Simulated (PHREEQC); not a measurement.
Part of a PHREEQC output (ion-association model, phreeqc.dat) (species under 1e-09 mol/kgw left out):

```
Initial solution 1.

-----------------------------Solution composition------------------------------

	Elements           Molality       Moles

	C(4)              1.800e-02   1.800e-02
	Cl                2.002e+00   2.002e+00
	K                 2.100e-03   2.100e-03
	N(-3)             2.000e+00   2.000e+00
	Na                3.600e-02   3.600e-02

----------------------------Description of solution----------------------------

                                       pH  =   7.741      Charge balance
                                       pe  =   4.000
    Specific Conductance (µS/cm,  25°C)  = 160062
                        Density (g/cm³)  =   1.02715
                               Volume (L)  =   1.07973
                        Activity of water  =   0.931
                 Ionic strength (mol/kgw)  =   2.020e+00
                       Mass of water (kg)  =   1.000e+00
                 Total alkalinity (eq/kg)  =   3.600e-02
                       Total CO2 (mol/kg)  =   1.800e-02
                       Temperature (°C)  =  25.00
                  Electrical balance (eq)  =   6.026e-12
 Percent error, 100*(Cat-|An|)/(Cat+|An|)  =   0.00
                               Iterations  =   7
                                  Total H  = 1.190118e+02
                                  Total O  = 5.555992e+01

----------------------------Distribution of species----------------------------

                                               Log       Log       Log    mole V
   Species          Molality    Activity  Molality  Activity     Gamma  cm³/mol

   OH-             9.786e-07   5.193e-07    -6.009    -6.285    -0.275     -0.60
   H+              2.501e-08   1.815e-08    -7.602    -7.741    -0.139      0.00
   H2O             5.551e+01   9.310e-01     1.744    -0.031     0.000     18.07
C(4)          1.800e-02
   HCO3-           1.739e-02   1.082e-02    -1.760    -1.966    -0.206     30.64
   CO2             2.979e-04   4.743e-04    -3.526    -3.324     0.202     34.43
   CO3-2           1.863e-04   2.797e-05    -3.730    -4.553    -0.823      0.93
   NaHCO3          1.130e-04   1.800e-04    -3.947    -3.745     0.202      1.80
   NaCO3-          1.506e-05   1.540e-05    -4.822    -4.812     0.010      9.78
   (CO2)2          2.594e-09   4.130e-09    -8.586    -8.384     0.202     68.87
Cl            2.002e+00
   Cl-             2.002e+00   1.166e+00     0.301     0.067    -0.235     19.30
K             2.100e-03
   K+              2.100e-03   1.195e-03    -2.678    -2.923    -0.245     10.34
N(-3)         2.000e+00
   NH4+            1.982e+00   9.175e-01     0.297    -0.037    -0.334     18.73
   NH3             1.810e-02   2.881e-02    -1.742    -1.540     0.202     24.42
Na            3.600e-02
   Na+             3.587e-02   2.957e-02    -1.445    -1.529    -0.084      0.15
   NaHCO3          1.130e-04   1.800e-04    -3.947    -3.745     0.202      1.80
   NaCO3-          1.506e-05   1.540e-05    -4.822    -4.812     0.010      9.78

------------------------------Saturation indices-------------------------------

  Phase               SI** log IAP   log K(298 K,   1 atm)

  CO2(g)           -1.86     -3.32   -1.47  CO2
  H2(g)           -23.53    -26.63   -3.10  H2
  H2O(g)           -1.53     -0.03    1.50  H2O
  Halite           -3.03     -1.46    1.57  NaCl
  NH3(g)           -3.34     -1.54    1.80  NH3
  O2(g)           -36.28    -39.18   -2.89  O2
  Sylvite          -3.76     -2.86    0.90  KCl

**For a gas, SI = log10(fugacity). Fugacity = pressure * phi / 1 atm.
  For ideal gases, phi = 1.
```

What share of the C does its main species hold, and what mean charge does dissolved C carry?

HCO3- holds 97 % of the C; over all its species the charge per C is -0.99.

This is a speciation only: nothing precipitates in the calculation. The ionic strength is past about 0.7 mol/kgw, beyond the range of this activity model, so the values are rough. Carbamate, which ammonia and carbonate form, is missing from the database. Rows of some solids may be left out of the saturation table. The pe isn't typed and stays at its default of 4, so the indices of metals, sulfur and redox gases mean little.
